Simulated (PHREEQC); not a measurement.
Model water analysis in mmol/kgw, 19 °C, pH 7.09, pe 0.2:

```json
[
 {"constituent": "Na", "mmol/kgw": "0.102"},
 {"constituent": "K", "mmol/kgw": "1.58e-05"},
 {"constituent": "Ca", "mmol/kgw": "0.211"},
 {"constituent": "Mg", "mmol/kgw": "0.0205"},
 {"constituent": "Cl", "mmol/kgw": "0.065"},
 {"constituent": "S(6)", "mmol/kgw": "0.093"},
 {"constituent": "Alkalinity (meq/kgw)", "mmol/kgw": "0.308"},
 {"constituent": "Si", "mmol/kgw": "0.00189"},
 {"constituent": "Mn(2)", "mmol/kgw": "0.000363"},
 {"constituent": "B", "mmol/kgw": "0.00152"},
 {"constituent": "Ba", "mmol/kgw": "0.00419"},
 {"constituent": "Fe(2)", "mmol/kgw": "0.000538"}
]
```

Na is adjusted to close the charge balance.
Valence states are taken as typed.

The numbers come from PHREEQC with the ion-association model, phreeqc.dat.

```json
{
 "ionic_strength": "0.000876 mol/kgw"
}
```

| species | molality | activity | log γ |
|---|---|---|---|
| HCO3- | 0.000307 | 0.000297 | -0.014 |
| Ca+2 | 0.000208 | 0.000182 | -0.057 |
| SO4-2 | 9.01e-5 | 7.90e-5 | -0.057 |
| Na+ | 8.58e-5 | 8.30e-5 | -0.014 |
| Cl- | 6.50e-5 | 6.29e-5 | -0.014 |
| CO2 | 5.90e-5 | 5.91e-5 | 0.000 |
| Mg+2 | 2.02e-5 | 1.77e-5 | -0.057 |
| Ba+2 | 4.04e-6 | 3.54e-6 | -0.057 |
| CaSO4 | 2.45e-6 | 2.45e-6 | 0.000 |
| H4SiO4 | 1.89e-6 | 1.89e-6 | 0.000 |
| H3BO3 | 1.51e-6 | 1.51e-6 | 0.000 |
| CaHCO3+ | 6.43e-7 | 6.22e-7 | -0.014 |

No solid was allowed to form. Saturation is exceeded, for instance for Barite; the values hold only as long as no solid forms. Species that the database lacks are ignored.
